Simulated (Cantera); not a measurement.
Reactions in the system Cl-H-Mg

Standard-state values (1 bar) from the NASA 1993 polynomials, evaluated with Cantera. Values are per mole of reaction as written; species without (g) are pure solids or liquids, kept so even where they would boil at 1 bar.

MgCl2(g) = Mg + 2 Cl(g)

```
T (K)  ΔH° (kJ)  ΔS° (J/K)  ΔG° (kJ)  log10 K  condensed phases
-----  --------  ---------  --------  -------  ----------------
575       638.4       93.8     584.5   -53.10             Mg(s)
675       639.8       96.0     575.0   -44.49             Mg(s)
775       641.1       97.9     565.3   -38.10             Mg(s)
875       642.6       99.6     555.4   -33.16             Mg(s)
975       652.6      110.5     544.9   -29.19             Mg(l)
1075      654.3      112.1     533.8   -25.94             Mg(l)
1175      656.0      113.6     522.5   -23.23             Mg(l)
1275      657.6      114.9     511.1   -20.94             Mg(l)
1375      659.2      116.1     499.5   -18.98             Mg(l)
```

2 H(g) + MgCl2 = 2 HCl(g) + Mg

```csv
T (K),ΔH° (kJ),ΔS° (J/K),ΔG° (kJ),log10 K,condensed phases
575,11.9,65.8,-25.9,2.36,"MgCl2(s), Mg(s)"
675,8.5,60.4,-32.2,2.50,"MgCl2(s), Mg(s)"
775,5.2,55.8,-38.0,2.56,"MgCl2(s), Mg(s)"
875,1.9,51.8,-43.4,2.59,"MgCl2(s), Mg(s)"
975,7.3,57.7,-48.9,2.62,"MgCl2(s), Mg(l)"
1075,-39.2,10.6,-50.7,2.46,"MgCl2(l), Mg(l)"
1175,-42.7,7.5,-51.6,2.29,"MgCl2(l), Mg(l)"
1275,-46.1,4.8,-52.2,2.14,"MgCl2(l), Mg(l)"
1375,-49.4,2.3,-52.5,2.00,"MgCl2(l), Mg(l)"
```
